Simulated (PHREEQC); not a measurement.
PHREEQC input (Pitzer model, pitzer.dat):

```
SOLUTION 1
  temp 25
  pressure 300
  units mol/kgw
  pH 7 charge
  Cl 2.91
  Li 1.3
  K 0.95
  Na 0.66
END
```

Output (species under 1e-08 mol/kgw left out):

```
Initial solution 1.

-----------------------------Solution composition------------------------------

	Elements           Molality       Moles

	Cl                2.910e+00   2.910e+00
	K                 9.500e-01   9.500e-01
	Li                1.300e+00   1.300e+00
	Na                6.600e-01   6.600e-01

----------------------------Description of solution----------------------------

                                       pH  =   6.603      Charge balance
                                       pe  =   4.000
    Specific Conductance (µS/cm,  25°C)  = 177050
                        Density (g/cm³)  =   1.09916
                               Volume (L)  =   1.05946
                        Activity of water  =   0.890
                 Ionic strength (mol/kgw)  =   2.910e+00
                       Mass of water (kg)  =   1.000e+00
                 Total alkalinity (eq/kg)  =   2.946e-16
                       Temperature (°C)  =  25.00
                           Pressure (atm)  = 300.00
                  Electrical balance (eq)  =  -8.163e-14
 Percent error, 100*(Cat-|An|)/(Cat+|An|)  =  -0.00
                               Iterations  =   6
                         Gamma iterations  =   4
                      Osmotic coefficient  =   1.11029
                         Density of water  =   1.01026
                                  Total H  = 1.110124e+02
                                  Total O  = 5.550622e+01

----------------------------Distribution of species----------------------------

                                                    MacInnes  MacInnes
                                MacInnes       Log       Log       Log    mole V
   Species          Molality    Activity  Molality  Activity     Gamma  cm³/mol

   OH-             1.309e-07   4.404e-08    -6.883    -7.356    -0.473      1.56
   H+              1.309e-07   2.496e-07    -6.883    -6.603     0.280      0.00
   H2O             5.551e+01   8.901e-01     1.744    -0.051     0.000     17.83
Cl            2.910e+00
   Cl-             2.910e+00   1.666e+00     0.464     0.222    -0.242     19.59
K             9.500e-01
   K+              9.500e-01   7.582e-01    -0.022    -0.120    -0.098     11.63
Li            1.300e+00
   Li+             1.300e+00   2.138e+00     0.114     0.330     0.216      0.53
Na            6.600e-01
   Na+             6.600e-01   6.570e-01    -0.180    -0.182    -0.002      1.31

------------------------------Saturation indices-------------------------------

  Phase               SI** log IAP   log K(298 K, 300 atm)

  H2O(g)           -1.46     -0.05    1.41  H2O
  Halite           -1.58      0.04    1.61  NaCl
  Sylvite          -0.83      0.10    0.93  KCl

**For a gas, SI = log10(fugacity). Fugacity = pressure * phi / 1 atm.
  For ideal gases, phi = 1.
```

This is a speciation only: nothing precipitates in the calculation. Under pressure, the constants of complexes without a molar volume in the database are unreliable. Rows of some solids may be left out of the saturation table. The pe isn't typed and stays at its default of 4, so the indices of metals, sulfur and redox gases mean little. Solids without a molar volume get a wrong pressure term in the table.
